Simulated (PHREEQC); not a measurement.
PHREEQC input (Pitzer model, pitzer.dat):

```
SOLUTION 1
  temp 25
  units mol/kgw
  pH 7 charge
  C(4) 2.8
  K 5.75
  S(6) 0.046
  Na 0.092
  Br 0.15
END
```

Output (species under 1e-08 mol/kgw left out):

```
Initial solution 1.

-----------------------------Solution composition------------------------------

	Elements           Molality       Moles

	Br                1.500e-01   1.500e-01
	C(4)              2.800e+00   2.800e+00
	K                 5.750e+00   5.750e+00
	Na                9.200e-02   9.200e-02
	S(6)              4.600e-02   4.600e-02

----------------------------Description of solution----------------------------

                                       pH  =  12.505      Charge balance
                                       pe  =   4.000
    Specific Conductance (µS/cm,  25°C)  = 138581
                        Density (g/cm³)  =   1.26129
                               Volume (L)  =   1.11911
                        Activity of water  =   0.846
                 Ionic strength (mol/kgw)  =   8.680e+00
                       Mass of water (kg)  =   1.000e+00
                 Total alkalinity (eq/kg)  =   5.600e+00
                       Total CO2 (mol/kg)  =   2.800e+00
                       Temperature (°C)  =  25.00
                  Electrical balance (eq)  =  -2.969e-12
 Percent error, 100*(Cat-|An|)/(Cat+|An|)  =  -0.00
                               Iterations  =  19
                         Gamma iterations  =   5
                      Osmotic coefficient  =   1.04769
                         Density of water  =   0.99704
                                  Total H  = 1.110292e+02
                                  Total O  = 6.409862e+01

----------------------------Distribution of species----------------------------

                                                    MacInnes  MacInnes
                                MacInnes       Log       Log       Log    mole V
   Species          Molality    Activity  Molality  Activity     Gamma  cm³/mol

   OH-             8.401e-03   2.740e-02    -2.076    -1.562     0.513      8.10
   H2O             5.551e+01   8.462e-01     1.744    -0.073     0.000     18.07
Br            1.500e-01
   Br-             1.500e-01   1.147e-01    -0.824    -0.940    -0.116     26.29
C(4)          2.800e+00
   CO3-2           2.792e+00   5.410e-01     0.446    -0.267    -0.713     12.14
   HCO3-           8.401e-03   3.693e-03    -2.076    -2.433    -0.357     41.85
K             5.750e+00
   K+              5.750e+00   2.702e+00     0.760     0.432    -0.328     13.29
Na            9.200e-02
   Na+             9.200e-02   2.299e-02    -1.036    -1.639    -0.602      1.79
S(6)          4.600e-02
   SO4-2           4.600e-02   1.789e-03    -1.337    -2.747    -1.410     28.73

------------------------------Saturation indices-------------------------------

  Phase               SI** log IAP   log K(298 K,   1 atm)

  Arcanite         -0.00     -1.88   -1.88  K2SO4
  Burkeite        -14.82    -15.59   -0.77  Na6CO3(SO4)2
  CO2(g)           -7.06     -8.52   -1.47  CO2
  Glaserite        -2.04     -5.84   -3.80  NaK3(SO4)2
  H2O(g)           -1.58     -0.07    1.50  H2O
  Kalicinite       -2.40    -12.34   -9.94  KHCO3
  Mirabilite       -5.51     -6.75   -1.24  Na2SO4:10H2O
  Misenite        -80.00    -90.81  -10.81  K8H6(SO4)7
  Nahcolite        -3.67    -14.41  -10.74  NaHCO3
  Natron           -3.44     -4.27   -0.82  Na2CO3:10H2O
  Thenardite       -5.72     -6.02   -0.30  Na2SO4
  Trona            -6.72    -18.10  -11.38  Na3H(CO3)2:2H2O

**For a gas, SI = log10(fugacity). Fugacity = pressure * phi / 1 atm.
  For ideal gases, phi = 1.
```

Precipitation was switched off in this run. In brines, pH and single-ion activities rest on the MacInnes convention. Rows of some solids may be left out of the saturation table. The pe isn't typed and stays at its default of 4, so the indices of metals, sulfur and redox gases mean little.
